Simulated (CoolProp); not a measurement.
A single-stage vapour-compression cycle with the fluid: evaporating at 267.15 K (dew point), condensing at 301.15 K (bubble point), superheat 8 K, subcooling 0 K, compressor efficiency 0.7, no pressure losses. The same conditions are run with several fluids, on thermodynamics alone (safety and materials aside).

The numbers come from the reference Helmholtz-energy equation of state of each fluid (1-butene: Lemmon 2005; n-pentane: Thol 2019; R152A: Outcalt 1996; R245ca: Zhou 2016; isobutene: Lemmon 2005; hydrogen sulfide: Lemmon 2006) in CoolProp.

| fluid | cooling COP | pressure ratio | discharge temperature (K) | refrigerating effect (kJ/kg) | volumetric capacity (kJ/m³) |
|---|---|---|---|---|---|
| 1-butene | 4.85 | 3.17 | 323.4 | 327 | 856 |
| n-pentane | 4.90 | (withheld) | 316.7 | 325 | 192 |
| R152A | 4.77 | 3.08 | 334.5 | 262 | 1710 |
| R245ca | 4.85 | (withheld) | 319.2 | 182 | 274 |
| isobutene | 4.83 | 3.17 | 321.4 | 325 | 873 |
| hydrogen sulfide | 4.56 | 2.52 | (withheld) | 409 | 5780 |

### Question
Fill in the missing entries.

### Answer

- n-pentane, pressure ratio: 4.13
- R245ca, pressure ratio: 4.43
- hydrogen sulfide, discharge temperature (K): 370.0
